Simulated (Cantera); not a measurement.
CCl₄ + HCl + H₂ (fluorocarbon and chlorocarbon gases)

Charge: 1 mol CCl₄, 0.29 mol HCl, a varied amount of H₂, equilibrated at 1498 K and 7.50 Torr.

These are equilibrium values from Cantera (NASA tables, ideal gas, pure condensed phases), not measurements of a reactor. Candidate condensed phases: C, C₆H₆, C₇H₈, C₈H₁₈; 91 gas species. Kinetics and transport are ignored.

```json
[
 {"n(H₂) (mol)": "0.16", "x HCl": "0.202", "x H₂": "5.60e-9", "x Cl₂": "0.423", "x Cl": "0.375", "n C(graphite)": "1.000"},
 {"n(H₂) (mol)": "0.27", "x HCl": "0.267", "x H₂": "1.09e-8", "x Cl₂": "0.379", "x Cl": "0.355", "n C(graphite)": "1.000"},
 {"n(H₂) (mol)": "0.45", "x HCl": "0.364", "x H₂": "2.45e-8", "x Cl₂": "0.313", "x Cl": "0.323", "n C(graphite)": "1.000"},
 {"n(H₂) (mol)": "0.75", "x HCl": "0.509", "x H₂": "6.80e-8", "x Cl₂": "0.220", "x Cl": "0.271", "n C(graphite)": "1.000"},
 {"n(H₂) (mol)": "1.2", "x HCl": "0.697", "x H₂": "2.52e-7", "x Cl₂": "0.111", "x Cl": "0.192", "n C(graphite)": "1.000"},
 {"n(H₂) (mol)": "2.1", "x HCl": "0.976", "x H₂": "0.0232", "x Cl₂": "2.37e-6", "x Cl": "0.000888", "n C(graphite)": "1.000"},
 {"n(H₂) (mol)": "3.5", "x HCl": "0.741", "x H₂": "0.259", "x Cl₂": "1.22e-7", "x Cl": "0.000202", "n C(graphite)": "1.000"},
 {"n(H₂) (mol)": "5.8", "x HCl": "0.530", "x H₂": "0.470", "x Cl₂": "3.46e-8", "x Cl": "0.000107", "n C(graphite)": "1.000"},
 {"n(H₂) (mol)": "9.7", "x HCl": "0.358", "x H₂": "0.642", "x Cl₂": "1.15e-8", "x Cl": "6.19e-5", "n C(graphite)": "1.000"},
 {"n(H₂) (mol)": "16", "x HCl": "0.234", "x H₂": "0.765", "x Cl₂": "4.15e-9", "x Cl": "3.71e-5", "n C(graphite)": "0.999"}
]
```
x: gas mole fraction; n: condensed amount in mol.

From 0.16 mol H₂ to 16 mol H₂ the condensed part is C(graphite). The main C-bearing gas is C₂Cl₂ at 0.16 mol H₂ and CH₄ at 16 mol H₂.
